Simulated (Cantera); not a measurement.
Input (Python, Cantera) and output of one run.

```python
import numpy as np
import cantera as ct

gas_names = """
    NO2 N2O
""".split()
cond_names = """
    NbO(s) NbO(L) Nb2O5(s) Nb2O5(L)
""".split()


# ... load() reads the species with a 1 bar reference pressure and builds the phases ...
species = {s.name: s for s in load("nasa_gas.yaml", gas_names) + load("nasa_condensed.yaml", cond_names)}
# Each term lists the table entries of one substance; the one whose range holds T is used.
reactions = {
    '2 NbO + 2 NO2(g) = Nb2O5 + N2O(g)':
        [(-2, ['NbO(s)', 'NbO(L)']), (-2, ['NO2']), (1, ['Nb2O5(s)', 'Nb2O5(L)']), (1, ['N2O'])],
}


def pick(names, T):
    return next(species[n] for n in names if species[n].thermo.min_temp <= T <= species[n].thermo.max_temp)


results = []
for label, terms in reactions.items():
    print(label)
    print("     T/K   dH/kJ  dS/(J/K)   dG/kJ   log10 K")
    for T in [300, 1298, 1448, 1598, 1748, 1898, 2048, 2198, 2348]:
        used = [(nu, pick(names, T)) for nu, names in terms]
        dH = sum(nu * s.thermo.h(T) for nu, s in used) / 1e6
        dS = sum(nu * s.thermo.s(T) for nu, s in used) / 1e3
        dG = dH - T * dS / 1e3
        logK = -dG * 1e6 / (ct.gas_constant * T * np.log(10))
        results.append((label, T, dH, dS, dG, logK, [s.name for _, s in used]))
        print(f"{T:8g} {dH:8.1f} {dS:8.1f} {dG:8.1f} {logK:8.2f}")
```

Result:

```
2 NbO + 2 NO2(g) = Nb2O5 + N2O(g)
     T/K   dH/kJ  dS/(J/K)   dG/kJ   log10 K
     300  -1047.0   -214.9   -982.5   171.07
    1298  -1026.0   -184.9   -786.0    31.63
    1448  -1023.3   -183.0   -758.4    27.36
    1598  -1021.0   -181.4   -731.1    23.90
    1748  -1019.0   -180.2   -704.0    21.04
    1898   -906.5   -117.4   -683.8    18.82
    2048   -896.6   -112.3   -666.6    17.00
    2198   -887.1   -107.8   -650.1    15.45
    2348  -1048.7   -181.1   -623.5    13.87
```

Standard-state values (1 bar) from the NASA 1993 polynomials, evaluated with Cantera. NbO: taken at fixed stoichiometry. Condensed species are held in their standard states even where they would react or evaporate.
